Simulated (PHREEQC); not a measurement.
# Acid mine or pickling water: speciation

Synthetic water in mmol/kgw, 25 °C, pH 2.89, pe 10.2: Na 6.52; K 1.99; Ca 3.62; Mg 5.84; Cl 2.54; S(6) 15; Si 0.0132; Zn 0.0344; Ba 0.04; O(0) (counted as O atoms) 0.144; Mn(2) 0.14; N(5) 0.298.

Valence states are taken as typed.

All values are PHREEQC results (ion-association model, wateq4f.dat), not measurements.

Precipitation was switched off in this run.

Problem. Predict the ionic strength, charge-balance error.

Solution. ionic strength 0.0401 mol/kgw; charge-balance error -5.8 %.

Problem. In which forms is Ba present?

Solution. BaSO4 56 %, Ba+2 44 % of the Ba.

The solution is supersaturated, for example in Barite, so a real one may precipitate; this is no full list.
